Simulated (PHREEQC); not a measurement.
PHREEQC input (ion-association model, phreeqc.dat):

```
SOLUTION 1
  temp 33
  units mol/kgw
  pH 7 charge
  F 0.031
  S(6) 0.00027
  Zn 0.00027
  Cl 0.47
  K 0.47
END
```

Output (species under 1e-12 mol/kgw left out):

```
Initial solution 1.

-----------------------------Solution composition------------------------------

	Elements           Molality       Moles

	Cl                4.700e-01   4.700e-01
	F                 3.100e-02   3.100e-02
	K                 4.700e-01   4.700e-01
	S(6)              2.700e-04   2.700e-04
	Zn                2.700e-04   2.700e-04

----------------------------Description of solution----------------------------

                                       pH  =   2.341      Charge balance
                                       pe  =   4.000
    Specific Conductance (µS/cm,  33°C)  = 61666
                        Density (g/cm³)  =   1.01628
                               Volume (L)  =   1.01912
                        Activity of water  =   0.983
                 Ionic strength (mol/kgw)  =   4.766e-01
                       Mass of water (kg)  =   1.000e+00
                 Total alkalinity (eq/kg)  =  -3.100e-02
                       Temperature (°C)  =  33.00
                  Electrical balance (eq)  =  -1.458e-14
 Percent error, 100*(Cat-|An|)/(Cat+|An|)  =  -0.00
                               Iterations  =   7
                                  Total H  = 1.110434e+02
                                  Total O  = 5.550730e+01

----------------------------Distribution of species----------------------------

                                               Log       Log       Log    mole V
   Species          Molality    Activity  Molality  Activity     Gamma  cm³/mol

   H+              5.966e-03   4.556e-03    -2.224    -2.341    -0.117      0.00
   OH-             6.205e-12   3.926e-12   -11.207   -11.406    -0.199     -2.69
   H2O             5.551e+01   9.834e-01     1.744    -0.007     0.000     18.11
Cl            4.700e-01
   Cl-             4.699e-01   3.052e-01    -0.328    -0.515    -0.187     18.87
   ZnCl+           6.703e-05   4.358e-05    -4.174    -4.361    -0.187     -8.40
   ZnCl2           1.288e-05   1.437e-05    -4.890    -4.843     0.048     88.01
   ZnCl3-          7.929e-06   5.156e-06    -5.101    -5.288    -0.187     14.61
   ZnCl4-2         3.906e-06   8.389e-07    -5.408    -6.076    -0.668    150.44
   ZnOHCl          7.356e-11   8.209e-11   -10.133   -10.086     0.048     (0)
F             3.100e-02
   HF              2.449e-02   2.733e-02    -1.611    -1.563     0.048     12.83
   F-              5.460e-03   3.455e-03    -2.263    -2.462    -0.199     -0.62
   HF2-            5.247e-04   3.825e-04    -3.280    -3.417    -0.137     23.02
   ZnF+            2.779e-06   2.026e-06    -5.556    -5.693    -0.137     (0)
K             4.700e-01
   K+              4.699e-01   3.023e-01    -0.328    -0.520    -0.192      9.78
   KSO4-           1.042e-04   7.204e-05    -3.982    -4.142    -0.160     34.92
S(6)          2.700e-04
   SO4-2           1.440e-04   2.961e-05    -3.842    -4.529    -0.687     18.01
   KSO4-           1.042e-04   7.204e-05    -3.982    -4.142    -0.160     34.92
   HSO4-           2.154e-05   1.570e-05    -4.667    -4.804    -0.137     41.35
   ZnSO4           2.485e-07   2.773e-07    -6.605    -6.557     0.048     20.57
   Zn(SO4)2-2      2.226e-10   6.286e-11    -9.652   -10.202    -0.549     -1.78
Zn            2.700e-04
   Zn+2            1.752e-04   3.763e-05    -3.756    -4.424    -0.668    -24.61
   ZnCl+           6.703e-05   4.358e-05    -4.174    -4.361    -0.187     -8.40
   ZnCl2           1.288e-05   1.437e-05    -4.890    -4.843     0.048     88.01
   ZnCl3-          7.929e-06   5.156e-06    -5.101    -5.288    -0.187     14.61
   ZnCl4-2         3.906e-06   8.389e-07    -5.408    -6.076    -0.668    150.44
   ZnF+            2.779e-06   2.026e-06    -5.556    -5.693    -0.137     (0)
   ZnSO4           2.485e-07   2.773e-07    -6.605    -6.557     0.048     20.57
   Zn(SO4)2-2      2.226e-10   6.286e-11    -9.652   -10.202    -0.549     -1.78
   ZnOHCl          7.356e-11   8.209e-11   -10.133   -10.086     0.048     (0)
   ZnOH+           2.206e-11   1.608e-11   -10.656   -10.794    -0.137     (0)

------------------------------Saturation indices-------------------------------

  Phase               SI** log IAP   log K(306 K,   1 atm)

  H2(g)           -12.75    -15.87   -3.12  H2
  H2O(g)           -1.31     -0.01    1.30  H2O
  O2(g)           -55.20    -58.15   -2.95  O2
  Sylvite          -1.97     -1.04    0.94  KCl
  Zn(OH)2(e)      -11.26      0.24   11.50  Zn(OH)2

**For a gas, SI = log10(fugacity). Fugacity = pressure * phi / 1 atm.
  For ideal gases, phi = 1.
```

This is a speciation only: nothing precipitates in the calculation. Complexes and solids missing from the database can't appear. Rows of some solids may be left out of the saturation table. The pe isn't typed and stays at its default of 4, so the indices of metals, sulfur and redox gases mean little. Solids whose constants lack an enthalpy keep their 25 °C log K in the table.
